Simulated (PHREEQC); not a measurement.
Part of a PHREEQC output (ion-association model, phreeqc.dat) (species under 1e-09 mol/kgw left out):

```
Initial solution 1.

-----------------------------Solution composition------------------------------

	Elements           Molality       Moles

	Cl                3.400e-03   3.400e-03
	Li                3.400e-03   3.400e-03
	Mg                2.300e-03   2.300e-03
	S(6)              2.300e-03   2.300e-03

----------------------------Description of solution----------------------------

                                       pH  =   6.438      Charge balance
                                       pe  =   4.000
    Specific Conductance (µS/cm,  60°C)  = 1420
                        Density (g/cm³)  =   0.98356
                               Volume (L)  =   1.01715
                        Activity of water  =   1.000
                 Ionic strength (mol/kgw)  =   1.008e-02
                       Mass of water (kg)  =   1.000e+00
                 Total alkalinity (eq/kg)  =  -2.041e-16
                       Temperature (°C)  =  60.00
                  Electrical balance (eq)  =  -1.942e-14
 Percent error, 100*(Cat-|An|)/(Cat+|An|)  =  -0.00
                               Iterations  =   4
                                  Total H  = 1.110124e+02
                                  Total O  = 5.551542e+01

----------------------------Distribution of species----------------------------

                                               Log       Log       Log    mole V
   Species          Molality    Activity  Molality  Activity     Gamma  cm³/mol

   H+              4.017e-07   3.646e-07    -6.396    -6.438    -0.042      0.00
   OH-             2.964e-07   2.648e-07    -6.528    -6.577    -0.049     -3.85
   H2O             5.551e+01   9.998e-01     1.744    -0.000     0.000     18.32
Cl            3.400e-03
   Cl-             3.400e-03   3.039e-03    -2.469    -2.517    -0.049     18.14
Li            3.400e-03
   Li+             3.384e-03   3.047e-03    -2.471    -2.516    -0.046     -2.12
   LiSO4-          1.597e-05   1.433e-05    -4.797    -4.844    -0.047     (0)
Mg            2.300e-03
   Mg+2            1.678e-03   1.101e-03    -2.775    -2.958    -0.183    -22.90
   MgSO4           6.218e-04   6.232e-04    -3.206    -3.205     0.001      6.72
   MgOH+           2.057e-07   1.855e-07    -6.687    -6.732    -0.045     (0)
S(6)          2.300e-03
   SO4-2           1.662e-03   1.078e-03    -2.779    -2.967    -0.188     16.36
   MgSO4           6.218e-04   6.232e-04    -3.206    -3.205     0.001      6.72
   LiSO4-          1.597e-05   1.433e-05    -4.797    -4.844    -0.047     (0)
   HSO4-           1.005e-07   8.995e-08    -6.998    -7.046    -0.048     41.47

------------------------------Saturation indices-------------------------------

  Phase               SI** log IAP   log K(333 K,   1 atm)

  H2(g)           -21.02    -24.16   -3.14  H2
  H2O(g)           -0.71     -0.00    0.71  H2O
  O2(g)           -30.88    -33.95   -3.06  O2

**For a gas, SI = log10(fugacity). Fugacity = pressure * phi / 1 atm.
  For ideal gases, phi = 1.
```

Task: What share of the Mg does its main species hold, and what mean charge does dissolved Mg carry?

Result: Mg+2 holds 73 % of the Mg; over all its species the charge per Mg is 1.46.

Precipitation was switched off in this run. Species that the database lacks are ignored. Away from 25 °C the constants follow the database's enthalpies or fits; those with neither stay at their 25 °C values. Rows of some solids may be left out of the saturation table. The pe isn't typed and stays at its default of 4, so the indices of metals, sulfur and redox gases mean little. Solids whose constants lack an enthalpy keep their 25 °C log K in the table.
